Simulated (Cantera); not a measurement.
A counterflow diffusion flame at 0.553 atm, nozzles 20 mm apart: fuel side C2H4 = 1 (molar parts) at 400 K, oxidiser side O2 : N2 = 0.2 : 0.8 (molar parts) at 600 K, fuel mass flux 1.1 times the oxidiser's; mixture-averaged transport, no radiation.

Cantera simulation using GRI-Mech 3.0 (53 species, 325 reactions); the numbers are that mechanism's predictions, not measurements. GRI-Mech 3.0 was tuned for natural gas; its chemistry of ethylene as a main component is partial and can be far from experiment. GRI-Mech 3.0 has no aromatics or soot, which form on the fuel side of real flames. The maximum strain rate includes the flame's own expansion and is several times the mean.

x: mole fraction; the columns are a selection and need not sum to one.

```csv
oxidiser flux (kg/m²/s),max strain (1/s),mean strain (1/s),T max (K),peak x OH,peak x H,peak x NO,peak x CO,peak x C2H2
0.14,230,37.9,2163,0.00910,0.00725,0.000392,0.0985,0.0891
0.2,317,54.2,2144,0.00892,0.00761,0.000366,0.0966,0.0883
0.3,459,81.3,2127,0.00880,0.00807,___,0.0952,0.0876
0.43,637,117,2107,0.00857,0.00841,___,0.0939,0.0863
0.63,901,171,2084,0.00829,0.00874,___,0.0930,0.0845
0.92,1270,249,2056,0.00790,0.00895,___,0.0928,0.0820
1.3,1730,352,2025,0.00743,0.00902,___,0.0936,0.0787
```

Problem. Fill in the missing entries.

Solution. 
- 0.3, peak x NO: 0.000336
- 0.43, peak x NO: 0.000302
- 0.63, peak x NO: 0.000262
- 0.92, peak x NO: 0.000218
- 1.3, peak x NO: 0.000174
